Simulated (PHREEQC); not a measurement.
PHREEQC input (ion-association model, wateq4f.dat):

```
SOLUTION 1
  temp 75
  units mol/kgw
  pH 7 charge
  Cl 0.003
  Ni 0.0015
  B 0.0056
END
```

Output (species under 1e-08 mol/kgw left out):

```
Initial solution 1.

-----------------------------Solution composition------------------------------

	Elements           Molality       Moles

	B                 5.600e-03   5.600e-03
	Cl                3.000e-03   3.000e-03
	Ni                1.500e-03   1.500e-03

----------------------------Description of solution----------------------------

                                       pH  =   5.492      Charge balance
                                       pe  =   4.000
                        Activity of water  =   1.000
                 Ionic strength (mol/kgw)  =   4.485e-03
                       Mass of water (kg)  =   1.000e+00
                 Total alkalinity (eq/kg)  =  -2.669e-14
                       Temperature (°C)  =  75.00
                  Electrical balance (eq)  =   1.911e-14
 Percent error, 100*(Cat-|An|)/(Cat+|An|)  =   0.00
                               Iterations  =   6
                                  Total H  = 1.110292e+02
                                  Total O  = 5.552302e+01

----------------------------Distribution of species----------------------------

                                               Log       Log       Log    mole V
   Species          Molality    Activity  Molality  Activity     Gamma  cm³/mol

   H+              3.462e-06   3.220e-06    -5.461    -5.492    -0.031      0.00
   OH-             6.568e-08   6.059e-08    -7.183    -7.218    -0.035     (0)
   H2O             5.551e+01   9.998e-01     1.744    -0.000     0.000     18.48
B             5.600e-03
   H3BO3           5.598e-03   5.603e-03    -2.252    -2.252     0.000     (0)
   H2BO3-          2.375e-06   2.188e-06    -5.624    -5.660    -0.036     (0)
Cl            3.000e-03
   Cl-             2.992e-03   2.760e-03    -2.524    -2.559    -0.035     (0)
   NiCl+           8.135e-06   7.510e-06    -5.090    -5.124    -0.035     (0)
   NiCl2           7.519e-08   7.527e-08    -7.124    -7.123     0.000     (0)
Ni            1.500e-03
   Ni+2            1.491e-03   1.083e-03    -2.827    -2.965    -0.139     (0)
   NiCl+           8.135e-06   7.510e-06    -5.090    -5.124    -0.035     (0)
   NiOH+           1.021e-06   9.423e-07    -5.991    -6.026    -0.035     (0)
   NiCl2           7.519e-08   7.527e-08    -7.124    -7.123     0.000     (0)

------------------------------Saturation indices-------------------------------

  Phase               SI** log IAP   log K(348 K,   1 atm)

  Bunsenite        -1.91      8.02    9.93  NiO
  H2(g)           -18.98    -22.32   -3.34  H2
  H2O(g)           -0.40     -0.00    0.40  H2O
  Ni(OH)2          -5.99      8.02   14.01  Ni(OH)2
  O2(g)           -30.82    -33.92   -3.10  O2

**For a gas, SI = log10(fugacity). Fugacity = pressure * phi / 1 atm.
  For ideal gases, phi = 1.
```

This is a speciation only: nothing precipitates in the calculation. Species that the database lacks are ignored. Constants without temperature data keep their 25 °C values here. Rows of some solids may be left out of the saturation table. The pe isn't typed and stays at its default of 4, so the indices of metals, sulfur and redox gases mean little. Solids whose constants lack an enthalpy keep their 25 °C log K in the table.
